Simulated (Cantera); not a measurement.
Standard-state values (1 bar) from the NASA 1993 polynomials, evaluated with Cantera. Values are per mole of reaction as written; species without (g) are pure solids or liquids, kept so even where they would boil at 1 bar.

S2(g) + 6 CaF2 ⇌ 6 Ca(g) + 2 SF6(g), with ΔH° = 5852.6 kJ and ΔS° = 871.9 J/K at 300 K.

### Question
How far is the shortcut ΔG° ≈ ΔH°(300 K) − T·ΔS°(300 K) from the full temperature-dependent value at 475, 675, 875, 1075, 1275, 1475, 1675, 1875, 2075, 2275 K?

### Answer
```csv
T (K),shortcut (kJ),full (kJ),difference (kJ),difference in log10 K,condensed phases
475,5438.4,5443.8,-5.4,0.59,CaF2(s)
675,5264.1,5284.8,-20.8,1.61,CaF2(s)
875,5089.7,5132.6,-43.0,2.56,CaF2(s)
1075,4915.3,4986.7,-71.4,3.47,CaF2(s)
1275,4740.9,4847.1,-106.1,4.35,CaF2(s)
1475,4566.5,4714.9,-148.4,5.26,CaF2(s)
1675,4392.2,4594.3,-202.2,6.30,CaF2(s)
1875,4217.8,4500.1,-282.4,7.87,CaF2(l)
2075,4043.4,4412.0,-368.6,9.28,CaF2(l)
2275,3869.0,4327.8,-458.7,10.53,CaF2(l)
```
The shortcut ignores heat capacities and the phase changes listed.
